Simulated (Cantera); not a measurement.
Input (Python, Cantera) and output of one run.

```python
import numpy as np
import cantera as ct

gas_names = """
    H2 H2O
""".split()
cond_names = """
    Nb2O5(s) Nb2O5(L) NbO(s) NbO(L)
""".split()


# ... load() reads the species with a 1 bar reference pressure and builds the phases ...
species = {s.name: s for s in load("nasa_gas.yaml", gas_names) + load("nasa_condensed.yaml", cond_names)}
# Each term lists the table entries of one substance; the one whose range holds T is used.
reactions = {
    '3 H2(g) + Nb2O5 = 3 H2O(g) + 2 NbO':
        [(-3, ['H2']), (-1, ['Nb2O5(s)', 'Nb2O5(L)']), (3, ['H2O']), (2, ['NbO(s)', 'NbO(L)'])],
}


def pick(names, T):
    return next(species[n] for n in names if species[n].thermo.min_temp <= T <= species[n].thermo.max_temp)


results = []
for label, terms in reactions.items():
    print(label)
    print("     T/K   dH/kJ  dS/(J/K)   dG/kJ   log10 K")
    for T in [300, 2700, 2725, 2750, 2775, 2800, 2825, 2850, 2875]:
        used = [(nu, pick(names, T)) for nu, names in terms]
        dH = sum(nu * s.thermo.h(T) for nu, s in used) / 1e6
        dS = sum(nu * s.thermo.s(T) for nu, s in used) / 1e3
        dG = dH - T * dS / 1e3
        logK = -dG * 1e6 / (ct.gas_constant * T * np.log(10))
        results.append((label, T, dH, dS, dG, logK, [s.name for _, s in used]))
        print(f"{T:8g} {dH:8.1f} {dS:8.1f} {dG:8.1f} {logK:8.2f}")
```

Result:

```
3 H2(g) + Nb2O5 = 3 H2O(g) + 2 NbO
     T/K   dH/kJ  dS/(J/K)   dG/kJ   log10 K
     300    334.7    128.9    296.0   -51.54
    2700    290.6     52.9    147.7    -2.86
    2725    289.2     52.4    146.4    -2.81
    2750    287.7     51.8    145.1    -2.76
    2775    286.2     51.3    143.8    -2.71
    2800    284.8     50.8    142.5    -2.66
    2825    283.3     50.3    141.3    -2.61
    2850    281.9     49.8    140.0    -2.57
    2875    280.4     49.3    138.8    -2.52
```

Source: NASA polynomial tables (part measured, part estimated), evaluated in Cantera. NbO: taken at fixed stoichiometry. Condensed species are held in their standard states even where they would react or evaporate.
